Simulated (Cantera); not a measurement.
A Cantera script and what it prints.

```python
import numpy as np
import cantera as ct

gas_names = """
    C CCL CCL2 CCL3 CCL4 CH CHCL CHCL3 CH2 CH2CL2 CH3 CH3CL CH4 C2 C2CL2 C2CL4 C2CL6 C2H C2HCL
    C2H2,acetylene C2H2,vinylidene C2H3,vinyl C2H4 C2H5 C2H6 C3 C3H3,propargyl C3H4,allene C3H4,propyne
    C3H4,cyclo- C3H5,allyl C3H6,propylene C3H6,cyclo- C3H7,n-propyl C3H7,i-propyl C3H8 C4 C4H2
    C4H4,1,3-cyclo- C4H6,butadiene C4H6,2-butyne C4H6,cyclo- C4H8,1-butene C4H8,cis2-buten
    C4H8,tr2-butene C4H8,isobutene C4H8,cyclo- C4H9,n-butyl C4H9,i-butyl C4H9,s-butyl C4H9,t-butyl
    C4H10,isobutane C4H10,n-butane C5 C5H6,1,3cyclo- C5H8,cyclo- C5H10,1-pentene C5H10,cyclo-
    C5H11,pentyl C5H11,t-pentyl C5H12,n-pentane C5H12,i-pentane CH3C(CH3)2CH3 C6H2 C6H5,phenyl C6H6
    C6H10,cyclo- C6H12,1-hexene C6H12,cyclo- C6H13,n-hexyl C7H7,benzyl C7H8 C7H14,1-heptene
    C7H15,n-heptyl C7H16,n-heptane C8H8,styrene C8H10,ethylbenz C8H16,1-octene C8H17,n-octyl
    C8H18,isooctane C8H18,n-octane C9H19,n-nonyl C10H8,naphthale C10H21,n-decyl C12H9,o-bipheny
    C12H10,bipheny CL CL2 H HCL H2 Ti TiCL TiCL2 TiCL3 TiCL4
""".split()
cond_names = """
    C(gr) C6H6(L) C7H8(L) C8H18(L),n-octa Ti(a) Ti(b) Ti(L) TiC(s) TiC(L) TiCL2(s) TiCL3(s) TiCL4(L)
""".split()


def load(file, names, dense=False):
    # The tables refer to 1 bar. Condensed volumes are neglected.
    table = {s.name: s for s in ct.Species.list_from_file(file)}
    out = []
    for n in names:
        d = dict(table[n].input_data)
        d["thermo"] = dict(d["thermo"], **{"reference-pressure": 1e5})
        if dense:
            d["equation-of-state"] = {"model": "constant-volume", "density": "1e6 g/cm^3"}
        out.append(ct.Species.from_dict(d))
    return out


gas = ct.Solution(thermo="ideal-gas", species=load("nasa_gas.yaml", gas_names))
cond = {s.name: ct.Solution(thermo="fixed-stoichiometry", species=[s], name=s.name)
        for s in load("nasa_condensed.yaml", cond_names, dense=True)}
atoms = {
    'TiCl4': {'Ti': 1, 'CL': 4},
    'CH4': {'C': 1, 'H': 4},
}
top_T = {'C(gr)': 4500, 'TiCL2(s)': 1300, 'TiCL3(s)': 1000}  # K; cautious upper limits of use, not melting points


def equilibrate(T, P, feed):
    n = {}
    for name, mol in feed.items():
        for a, k in atoms[name].items():
            n[a] = n.get(a, 0.0) + k * mol
    gas.TPX = T, P, n
    mass = sum(n.values()) * gas.mean_molecular_weight
    gas.equilibrate("TP")
    valid = [c for c in cond.values() if c.min_temp <= T <= top_T.get(c.name, c.max_temp)]
    mix = ct.Mixture([(gas, mass / gas.mean_molecular_weight)] + [(c, 0.0) for c in valid])
    mix.T, mix.P = T, P
    mix.equilibrate("TP", solver="vcs", rtol=1e-11, max_steps=5000)
    return mix


results = []
feed = {'TiCl4': 1, 'CH4': 1.6}  # mol
P = 810  # Pa
for T in [1625, 1650, 1675, 1700, 1725, 1750, 1775, 1800, 1825, 1850]:
    mix = equilibrate(T, P, feed)
    results.append((T, P, feed, dict(zip(mix.species_names, mix.species_moles))))
    x = sorted(zip(gas.X, gas.species_names), reverse=True)
    print(f"T = {T:g} K  P = {P:g} Pa  gas = {mix.phase_moles(0):.4g} mol")
    print("   x: " + "  ".join(f"{s} {v:.3e}" for v, s in x if v > 1e-05))
    print("   condensed (mol): " + ("  ".join(f"{mix.phase(i).name} {mix.phase_moles(i):.4g}"
          for i in range(1, mix.n_phases) if mix.phase_moles(i) > 1e-12) or "none"))
```

Result:

```
T = 1625 K  P = 810 Pa  gas = 5.088 mol
   x: HCL 6.588e-01  H2 2.993e-01  TiCL3 3.454e-02  TiCL4 5.407e-03  CL 7.433e-04  TiCL2 6.925e-04  H 4.289e-04  C2H2,acetylene 1.064e-05
   condensed (mol): C(gr) 0.8067  TiC(s) 0.7932
T = 1650 K  P = 810 Pa  gas = 5.096 mol
   x: HCL 6.642e-01  H2 2.956e-01  TiCL3 3.327e-02  TiCL4 4.596e-03  CL 9.667e-04  TiCL2 8.246e-04  H 5.488e-04  C2H2,acetylene 1.348e-05
   condensed (mol): C(gr) 0.797  TiC(s) 0.8028
T = 1675 K  P = 810 Pa  gas = 5.103 mol
   x: HCL 6.689e-01  H2 2.922e-01  TiCL3 3.201e-02  TiCL4 3.912e-03  CL 1.246e-03  TiCL2 9.751e-04  H 6.974e-04  C2H2,acetylene 1.697e-05
   condensed (mol): C(gr) 0.7881  TiC(s) 0.8117
T = 1700 K  P = 810 Pa  gas = 5.111 mol
   x: HCL 6.732e-01  H2 2.891e-01  TiCL3 3.074e-02  TiCL4 3.334e-03  CL 1.594e-03  TiCL2 1.145e-03  H 8.802e-04  C2H2,acetylene 2.122e-05
   condensed (mol): C(gr) 0.7798  TiC(s) 0.82
T = 1725 K  P = 810 Pa  gas = 5.118 mol
   x: HCL 6.770e-01  H2 2.862e-01  TiCL3 2.949e-02  TiCL4 2.847e-03  CL 2.022e-03  TiCL2 1.337e-03  H 1.104e-03  C2H2,acetylene 2.637e-05
   condensed (mol): C(gr) 0.7721  TiC(s) 0.8276
T = 1750 K  P = 810 Pa  gas = 5.125 mol
   x: HCL 6.803e-01  H2 2.835e-01  TiCL3 2.826e-02  CL 2.547e-03  TiCL4 2.434e-03  TiCL2 1.551e-03  H 1.376e-03  C2H2,acetylene 3.257e-05
   condensed (mol): C(gr) 0.7649  TiC(s) 0.8347
T = 1775 K  P = 810 Pa  gas = 5.132 mol
   x: HCL 6.831e-01  H2 2.810e-01  TiCL3 2.705e-02  CL 3.184e-03  TiCL4 2.084e-03  TiCL2 1.788e-03  H 1.705e-03  C2H2,acetylene 4.002e-05
   condensed (mol): C(gr) 0.7583  TiC(s) 0.8413
T = 1800 K  P = 810 Pa  gas = 5.14 mol
   x: HCL 6.854e-01  H2 2.788e-01  TiCL3 2.586e-02  CL 3.953e-03  H 2.100e-03  TiCL2 2.051e-03  TiCL4 1.786e-03  C2H2,acetylene 4.889e-05
   condensed (mol): C(gr) 0.7521  TiC(s) 0.8474
T = 1825 K  P = 810 Pa  gas = 5.148 mol
   x: HCL 6.873e-01  H2 2.766e-01  TiCL3 2.469e-02  CL 4.876e-03  H 2.574e-03  TiCL2 2.339e-03  TiCL4 1.533e-03  C2H2,acetylene 5.942e-05
   condensed (mol): C(gr) 0.7464  TiC(s) 0.853
T = 1850 K  P = 810 Pa  gas = 5.156 mol
   x: HCL 6.886e-01  H2 2.747e-01  TiCL3 2.355e-02  CL 5.976e-03  H 3.137e-03  TiCL2 2.654e-03  TiCL4 1.316e-03  C2H2,acetylene 7.185e-05
   condensed (mol): C(gr) 0.7411  TiC(s) 0.8581
```

Equilibrium computed with Cantera from the NASA thermochemical tables; the gas is ideal and each condensed phase is pure. The tables' values for TiCl2 are old estimates; treat these amounts as uncertain. TiC: taken at fixed stoichiometry.
